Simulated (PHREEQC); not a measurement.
PHREEQC input (ion-association model, wateq4f.dat):

```
SOLUTION_SPECIES
  PO4-3 + 3H+ = H3PO4  # constants of phreeqc.dat
    -log_k 21.721
    -delta_h -10.1 kJ
SOLUTION 1
  temp 25
  units mmol/kgw
  pH 7 charge
  F 56
  Si 2.5
  N(-3) 5
  P 3.1
  S(6) 0.23
END
```

Output (species under 1e-12 mol/kgw left out):

```
Initial solution 1.

-----------------------------Solution composition------------------------------

	Elements           Molality       Moles

	F                 5.600e-02   5.600e-02
	N(-3)             5.000e-03   5.000e-03
	P                 3.100e-03   3.100e-03
	S(6)              2.300e-04   2.300e-04
	Si                2.500e-03   2.500e-03

----------------------------Description of solution----------------------------

                                       pH  =   2.227      Charge balance
                                       pe  =   4.000
                        Activity of water  =   0.999
                 Ionic strength (mol/kgw)  =   1.423e-02
                       Mass of water (kg)  =   1.000e+00
                 Total alkalinity (eq/kg)  =  -5.456e-02
                       Temperature (°C)  =  25.00
                  Electrical balance (eq)  =  -2.063e-14
 Percent error, 100*(Cat-|An|)/(Cat+|An|)  =  -0.00
                               Iterations  =  11
                                  Total H  = 1.110832e+02
                                  Total O  = 5.551954e+01

----------------------------Distribution of species----------------------------

                                               Log       Log       Log    mole V
   Species          Molality    Activity  Molality  Activity     Gamma  cm³/mol

   H+              6.577e-03   5.930e-03    -2.182    -2.227    -0.045      0.00
   OH-             1.908e-12   1.687e-12   -11.720   -11.773    -0.054     (0)
   H2O             5.551e+01   9.991e-01     1.744    -0.000     0.000     18.07
F             5.600e-02
   HF              3.105e-02   3.115e-02    -1.508    -1.507     0.001     (0)
   F-              3.962e-03   3.503e-03    -2.402    -2.456    -0.054     (0)
   H2F2            2.521e-03   2.529e-03    -2.598    -2.597     0.001     (0)
   SiF6-2          2.500e-03   1.565e-03    -2.602    -2.806    -0.203     (0)
   HF2-            4.736e-04   4.187e-04    -3.325    -3.378    -0.054     (0)
N(-3)         5.000e-03
   NH4+            4.994e-03   4.428e-03    -2.302    -2.354    -0.052     (0)
   NH4SO4-         6.377e-06   5.672e-06    -5.195    -5.246    -0.051     (0)
   NH3             4.256e-10   4.256e-10    -9.371    -9.371     0.000     (0)
P             3.100e-03
   H2PO4-          1.746e-03   1.556e-03    -2.758    -2.808    -0.050     (0)
   H3PO4           1.354e-03   1.358e-03    -2.868    -2.867     0.001     (0)
   HPO4-2          2.602e-08   1.629e-08    -7.585    -7.788    -0.203     (0)
S(6)          2.300e-04
   SO4-2           1.591e-04   9.942e-05    -3.798    -4.003    -0.204     (0)
   HSO4-           6.457e-05   5.732e-05    -4.190    -4.242    -0.052     (0)
   NH4SO4-         6.377e-06   5.672e-06    -5.195    -5.246    -0.051     (0)
Si            2.500e-03
   SiF6-2          2.500e-03   1.565e-03    -2.602    -2.806    -0.203     (0)
   H4SiO4          4.495e-10   4.510e-10    -9.347    -9.346     0.001     (0)

------------------------------Saturation indices-------------------------------

  Phase               SI** log IAP   log K(298 K,   1 atm)

  Chalcedony       -5.79     -9.35   -3.55  SiO2
  Cristobalite     -5.76     -9.35   -3.59  SiO2
  H2(g)           -12.45    -15.60   -3.15  H2
  H2O(g)           -1.51     -0.00    1.51  H2O
  NH3(g)          -11.14     -9.37    1.77  NH3
  O2(g)           -58.28    -61.17   -2.89  O2
  Quartz           -5.36     -9.35   -3.98  SiO2
  Silicagel        -6.33     -9.35   -3.02  SiO2
  SiO2(a)          -6.63     -9.35   -2.71  SiO2

**For a gas, SI = log10(fugacity). Fugacity = pressure * phi / 1 atm.
  For ideal gases, phi = 1.
```

No solid was allowed to form. wateq4f.dat counts part of the HF as a dimer, H2F2, which phreeqc.dat doesn't know; its constant is uncertain. H3PO4, which wateq4f.dat lacks, is added to it with the constant of phreeqc.dat. SiF6-2 is the database's only silicon fluoride. Rows of some solids may be left out of the saturation table. The pe isn't typed and stays at its default of 4, so the indices of metals, sulfur and redox gases mean little.
